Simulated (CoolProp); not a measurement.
A single-stage vapour-compression cycle with the fluid: evaporating at 254.15 K (dew point), condensing at 321.15 K (bubble point), superheat 2 K, subcooling 0 K, compressor efficiency 0.65, no pressure losses. The same conditions are run with several fluids, on thermodynamics alone (safety and materials aside).

Computed with CoolProp (reference Helmholtz-energy equation of state of each fluid (n-butane: Bücker 2006; CF3OCH3 (HFE-143m): Akasaka 2012; hydrogen sulfide: Lemmon 2006; chloromethane (R40): Thol 2014; R21: Platzer 1990; R152A: Outcalt 1996)). The equations of Platzer and Polt are older, rougher fits.

```csv
fluid,cooling COP,pressure ratio,discharge temperature (K),refrigerating effect (kJ/kg),volumetric capacity (kJ/m³)
n-butane,1.79,9.95,343.3,244,323
CF3OCH3 (HFE-143m),1.65,8.67,346.6,116,711
hydrogen sulfide,1.75,6.02,460.0,347,3400
chloromethane (R40),1.90,8.55,449.2,316,977
R21,1.97,12.5,411.0,185,272
R152A,1.82,8.89,376.3,209,858
```
